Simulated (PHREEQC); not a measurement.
PHREEQC input (ion-association model, phreeqc.dat):

```
SOLUTION_MASTER_SPECIES
  Tma  Tma+  0  Tma  74.145  # tetramethylammonium, taken as a free cation
SOLUTION_SPECIES
  Tma+ = Tma+
    -log_k 0
    -gamma 4.0 0
SOLUTION 1
  temp 25
  units mmol/kgw
  pH 7 charge
  F 19.5
  Tma 1.5
END
```

Output (species under 1e-12 mol/kgw left out):

```
Initial solution 1.

-----------------------------Solution composition------------------------------

	Elements           Molality       Moles

	F                 1.950e-02   1.950e-02
	Tma               1.500e-03   1.500e-03

----------------------------Description of solution----------------------------

                                       pH  =   2.580      Charge balance
                                       pe  =   4.000
    Specific Conductance (µS/cm,  25°C)  = 1148
                        Density (g/cm³)  =   0.99736
                               Volume (L)  =   1.00315
                        Activity of water  =   1.000
                 Ionic strength (mol/kgw)  =   4.308e-03
                       Mass of water (kg)  =   1.000e+00
                 Total alkalinity (eq/kg)  =  -1.800e-02
                       Temperature (°C)  =  25.00
                  Electrical balance (eq)  =  -3.057e-12
 Percent error, 100*(Cat-|An|)/(Cat+|An|)  =  -0.00
                               Iterations  =   7
                                  Total H  = 1.110304e+02
                                  Total O  = 5.550622e+01

----------------------------Distribution of species----------------------------

                                               Log       Log       Log    mole V
   Species          Molality    Activity  Molality  Activity     Gamma  cm³/mol

   H+              2.808e-03   2.633e-03    -2.552    -2.580    -0.028      0.00
   OH-             4.129e-12   3.843e-12   -11.384   -11.415    -0.031     -4.07
   H2O             5.551e+01   9.996e-01     1.744    -0.000     0.000     18.07
F             1.950e-02
   HF              1.496e-02   1.497e-02    -1.825    -1.825     0.000     12.50
   F-              4.074e-03   3.792e-03    -2.390    -2.421    -0.031     -1.28
   HF2-            2.339e-04   2.179e-04    -3.631    -3.662    -0.031     22.09
Tma           1.500e-03
   Tma+            1.500e-03   1.397e-03    -2.824    -2.855    -0.031     (0)

------------------------------Saturation indices-------------------------------

  Phase               SI** log IAP   log K(298 K,   1 atm)

  H2(g)           -13.21    -16.31   -3.10  H2
  H2O(g)           -1.50     -0.00    1.50  H2O
  O2(g)           -56.87    -59.76   -2.89  O2

**For a gas, SI = log10(fugacity). Fugacity = pressure * phi / 1 atm.
  For ideal gases, phi = 1.
```

Precipitation was switched off in this run. Species that the database lacks are ignored. (CH3)4N+ isn't in the database: it is added as a free cation with an ion size of 4 Å. Rows of some solids may be left out of the saturation table. The pe isn't typed and stays at its default of 4, so the indices of metals, sulfur and redox gases mean little. The printed conductance leaves out ions that have no diffusion coefficient in the database.
